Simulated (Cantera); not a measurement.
Input (Python, Cantera) and output of one run.

```python
import numpy as np
import cantera as ct

gas_names = """
    NO VO2 NO2 N2O
""".split()
cond_names = """
    V2O3(s) V2O3(L) V2O4(I) V2O4(II) V2O4(L) VO(s) VO(L)
""".split()


# ... load() reads the species with a 1 bar reference pressure and builds the phases ...
species = {s.name: s for s in load("nasa_gas.yaml", gas_names) + load("nasa_condensed.yaml", cond_names)}
# Each term lists the table entries of one substance; the one whose range holds T is used.
reactions = {
    'NO(g) + 2 VO2(g) = V2O3 + NO2(g)':
        [(-1, ['NO']), (-2, ['VO2']), (1, ['V2O3(s)', 'V2O3(L)']), (1, ['NO2'])],
    '2 N2O(g) + 3 V2O4 = 6 VO + 4 NO2(g)':
        [(-2, ['N2O']), (-3, ['V2O4(I)', 'V2O4(II)', 'V2O4(L)']), (6, ['VO(s)', 'VO(L)']), (4, ['NO2'])],
}


def pick(names, T):
    return next(species[n] for n in names if species[n].thermo.min_temp <= T <= species[n].thermo.max_temp)


results = []
for label, terms in reactions.items():
    print(label)
    print("     T/K   dH/kJ  dS/(J/K)   dG/kJ   log10 K")
    for T in [1048, 1073, 1098, 1123, 1148, 1173, 1198, 1223, 1248, 1273, 1298]:
        used = [(nu, pick(names, T)) for nu, names in terms]
        dH = sum(nu * s.thermo.h(T) for nu, s in used) / 1e6
        dS = sum(nu * s.thermo.s(T) for nu, s in used) / 1e3
        dG = dH - T * dS / 1e3
        logK = -dG * 1e6 / (ct.gas_constant * T * np.log(10))
        results.append((label, T, dH, dS, dG, logK, [s.name for _, s in used]))
        print(f"{T:8g} {dH:8.1f} {dS:8.1f} {dG:8.1f} {logK:8.2f}")
```

It prints:

```
NO(g) + 2 VO2(g) = V2O3 + NO2(g)
     T/K   dH/kJ  dS/(J/K)   dG/kJ   log10 K
    1048   -781.6   -356.8   -407.7    20.32
    1073   -780.5   -355.7   -398.8    19.42
    1098   -779.3   -354.6   -390.0    18.55
    1123   -778.1   -353.5   -381.1    17.73
    1148   -776.8   -352.4   -372.3    16.94
    1173   -775.6   -351.3   -363.5    16.19
    1198   -774.3   -350.3   -354.7    15.47
    1223   -773.1   -349.2   -346.0    14.78
    1248   -771.8   -348.2   -337.3    14.12
    1273   -770.4   -347.1   -328.6    13.48
    1298   -769.1   -346.1   -319.9    12.87
2 N2O(g) + 3 V2O4 = 6 VO + 4 NO2(g)
     T/K   dH/kJ  dS/(J/K)   dG/kJ   log10 K
    1048   1616.8    330.3   1270.7   -63.33
    1073   1616.4    329.9   1262.4   -61.45
    1098   1616.0    329.6   1254.2   -59.66
    1123   1615.7    329.3   1245.9   -57.95
    1148   1615.4    329.0   1237.7   -56.32
    1173   1615.1    328.7   1229.5   -54.75
    1198   1614.8    328.5   1221.3   -53.25
    1223   1614.6    328.3   1213.1   -51.81
    1248   1614.4    328.2   1204.8   -50.43
    1273   1614.2    328.0   1196.6   -49.10
    1298   1614.1    327.9   1188.4   -47.82
```

Cantera with NASA thermochemical tables; ideal gases at 1 bar, condensed phases pure. VO: taken at fixed stoichiometry. Condensed species are held in their standard states even where they would react or evaporate.
